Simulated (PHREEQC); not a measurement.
Predominance of Ag at 25 °C: total Ag 6e-05 mol/kgw, in an inert sodium salt; pH is set by adding NaOH or an inert acid, and the ionic strength runs from 0.010 to 0.15 mol/kgw over the map. No CO2 enters from the air. The second axis is pe, inside the stability field of water, with full redox equilibrium. The run lets Ag2O, AgMetal precipitate or redissolve, and no other solid.  Each point names the form that holds most of the Ag.

All values are PHREEQC results (ion-association model, wateq4f.dat), not measurements.

Q: At pe = 8, how does the predominant form change with pH (grid from 1 to 12, step 1)?

A: AgMetal (solid) at pH 1 to 11; Ag2O (solid) at pH 12.

Phases and species missing from the database can't appear, and slow reactions may keep a real system off this map.
